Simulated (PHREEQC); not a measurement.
PHREEQC input (ion-association model, phreeqc.dat):

```
SOLUTION 1
  temp 85
  units mmol/kgw
  pH 7 charge
  Cl 6.5
  Li 5.2
  S(6) 0.099
  Mn(2) 0.099
END
```

Output (species under 1e-10 mol/kgw left out):

```
Initial solution 1.

-----------------------------Solution composition------------------------------

	Elements           Molality       Moles

	Cl                6.500e-03   6.500e-03
	Li                5.200e-03   5.200e-03
	Mn(2)             9.900e-05   9.900e-05
	S(6)              9.900e-05   9.900e-05

----------------------------Description of solution----------------------------

                                       pH  =   2.934      Charge balance
                                       pe  =   4.000
    Specific Conductance (µS/cm,  85°C)  = 2903
                        Density (g/cm³)  =   0.96879
                               Volume (L)  =   1.03251
                        Activity of water  =   1.000
                 Ionic strength (mol/kgw)  =   6.829e-03
                       Mass of water (kg)  =   1.000e+00
                 Total alkalinity (eq/kg)  =  -1.300e-03
                       Temperature (°C)  =  85.00
                  Electrical balance (eq)  =  -5.231e-18
 Percent error, 100*(Cat-|An|)/(Cat+|An|)  =  -0.00
                               Iterations  =   6
                                  Total H  = 1.110137e+02
                                  Total O  = 5.550661e+01

----------------------------Distribution of species----------------------------

                                               Log       Log       Log    mole V
   Species          Molality    Activity  Molality  Activity     Gamma  cm³/mol

   H+              1.272e-03   1.165e-03    -2.895    -2.934    -0.038      0.00
   OH-             3.037e-10   2.747e-10    -9.518    -9.561    -0.044     -4.82
   H2O             5.551e+01   9.998e-01     1.744    -0.000     0.000     18.60
Cl            6.500e-03
   Cl-             6.498e-03   5.882e-03    -2.187    -2.230    -0.043     17.19
   MnCl+           1.736e-06   1.576e-06    -5.761    -5.802    -0.042      0.55
   MnCl2           4.040e-09   4.047e-09    -8.394    -8.393     0.001     46.29
Li            5.200e-03
   Li+             5.199e-03   4.732e-03    -2.284    -2.325    -0.041     -2.65
   LiSO4-          1.064e-06   9.660e-07    -5.973    -6.015    -0.042     (0)
Mn(2)         9.900e-05
   Mn+2            9.584e-05   6.577e-05    -4.018    -4.182    -0.164    -21.15
   MnCl+           1.736e-06   1.576e-06    -5.761    -5.802    -0.042      0.55
   MnSO4           1.416e-06   1.418e-06    -5.849    -5.848     0.001      8.27
   MnCl2           4.040e-09   4.047e-09    -8.394    -8.393     0.001     46.29
S(6)          9.900e-05
   SO4-2           6.884e-05   4.677e-05    -4.162    -4.330    -0.168     14.86
   HSO4-           2.768e-05   2.508e-05    -4.558    -4.601    -0.043     41.26
   MnSO4           1.416e-06   1.418e-06    -5.849    -5.848     0.001      8.27
   LiSO4-          1.064e-06   9.660e-07    -5.973    -6.015    -0.042     (0)

------------------------------Saturation indices-------------------------------

  Phase               SI** log IAP   log K(358 K,   1 atm)

  H2(g)           -14.11    -17.23   -3.12  H2
  H2O(g)           -0.25     -0.00    0.25  H2O
  Hausmannite     -29.75     18.92   48.67  Mn3O4
  Manganite       -16.72      8.62   25.34  MnOOH
  O2(g)           -38.68    -41.79   -3.11  O2
  Pyrochroite     -13.52      1.68   15.20  Mn(OH)2
  Pyrolusite      -17.83     15.55   33.38  MnO2:H2O

**For a gas, SI = log10(fugacity). Fugacity = pressure * phi / 1 atm.
  For ideal gases, phi = 1.
```

Precipitation was switched off in this run. Away from 25 °C the constants follow the database's enthalpies or fits; those with neither stay at their 25 °C values. Rows of some solids may be left out of the saturation table. The pe isn't typed and stays at its default of 4, so the indices of metals, sulfur and redox gases mean little. Solids whose constants lack an enthalpy keep their 25 °C log K in the table.
